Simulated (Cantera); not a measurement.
A perfectly stirred reactor is fed with CH₄ : O₂ : N₂ = 1 : 2.3 : 8.64 (molar parts), at 100000 Pa; it is adiabatic with a 775 K inlet, and is followed from long to short residence time, starting on the burning branch (τ in s: 0.025, 0.0097, 0.0038, 0.0015, 0.00057, 0.00022, 8.7e-05, 3.4e-05, 1.3e-05).

Computed with Cantera and GRI-Mech 3.0 (53 species, 325 reactions).

One state of this run: T (K) = 2339; x CH₄ = 1.13e-5; x O₂ = 0.0290; x NO = 0.00128; x H₂O₂ = 1.33e-7; x CH₂CO = 1.68e-9; x C₂H₆ = 8.01e-12. x: mole fraction; the columns are a selection and need not sum to one.

Question: Which value of τ (s) does it belong to?
(A) 0.0015
(B) 0.00022
(C) 1.3e-5
(D) 0.0097

Answer: D, 0.0097
